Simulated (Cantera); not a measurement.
Charge: 1 mol SiC, a varied amount of H2O, 1.3 mol H2, held at 4900 Pa.

These are equilibrium values from Cantera (NASA tables, ideal gas, pure condensed phases), not measurements of a reactor. Candidate condensed phases: C, C6H6, C7H8, C8H18, H2O, Si, SiC, SiO2; 123 gas species. Mutual solubility and eutectic melting of coexisting phases are not modelled. The tables hold silica as quartz up to 1696 K and as liquid above; real silica turns to tridymite and cristobalite and melts near 1996 K. The numbers say what is thermodynamically allowed, not how fast it happens.

Stable condensed phases, one row left out:

```
T in K \ n(H2O) in mol
         0.0075  0.012  0.019  0.031   0.05  0.081   0.13   0.21   0.34   0.54   0.87
   2150       A      A      A      A      A      A      A      A      A      A      A
   2100       A      A      A      A      A      A      A      A      A      A      A
   2050       A      A      A      A      A      A      A      A      A      A      A
   2000       A      A      A      A      A      A      A      A      A      A      A
   1950       A      A      A      A      A      A      A      A      A      A      A
   1900       A      A      A      A      A      A      A      A      A      A      A
   1850       A      A      A      A      A      A      A      A      A      A      A
   1800       A      A      A      A      A      A      A      A      A      A      A
   1700       A      A      A      A      A      A      A      A      A      A      B
   1650       A      A      A      A      A      A      A      B      B      B      B
   1600       A      A      A      A      A      B      B      B      B      B      B
```

A: SiC; B: SiC + SiO2.

Question: Give the row for 1750 K.

Answer: 0.0075: SiC; 0.012: SiC; 0.019: SiC; 0.031: SiC; 0.05: SiC; 0.081: SiC; 0.13: SiC; 0.21: SiC; 0.34: SiC; 0.54: SiC; 0.87: SiC.
